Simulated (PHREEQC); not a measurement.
**Spent oxide etchant: speciation**

A solution holds 6.9 mmol/kgw HF, 0.037 mmol/kgw (NH4)2SiF6 and 0.055 mmol/kgw H2SO4, at 55 °C. Closed to the air; pH follows from the charge balance.

Computed with PHREEQC (ion-association model, wateq4f.dat).

Task: Give the saturation index SI = log(IAP/K) of Chalcedony (SiO2), Quartz (SiO2), SiO2(a) (SiO2), before anything precipitates. Which could form?

Result: Chalcedony -1.96; Quartz -1.61; SiO2(a) -2.70. All of them are undersaturated. (pH 2.83.)

Constants without temperature data keep their 25 °C values here. SiF6-2 is the database's only silicon fluoride.

A positive SI says that a solid can form, not how fast.
